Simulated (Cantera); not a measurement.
An adiabatic, constant-volume homogeneous reactor starts with 12.8 % C2H4, 18.3 % O2, 68.8 % N2, at 950 K and 0.987 atm.

Model: GRI-Mech 3.0 (53 species, 325 reactions), integrated in Cantera. GRI-Mech 3.0 was tuned for natural gas; its chemistry of ethylene as a main component is partial and can be far from experiment. Below about 1000 K GRI-Mech 3.0 lacks low-temperature oxidation paths.

One state of this run: T (K) = 2701; P (bar) = 3.44; x C2H4 = <1e-12; x O2 = 1.93e-5; x H2O2 = 6.27e-9; x C2H = <1e-12; x HCO = 8.19e-7; x CH4 = 1.12e-10; x CO = 0.196. x: mole fraction; the columns are a selection and need not sum to one.

Q: Which value of t (s) does it belong to?
A) 3.00e-6
B) 8.77e-6
C) 3.42
D) 0.137

A: C, 3.42
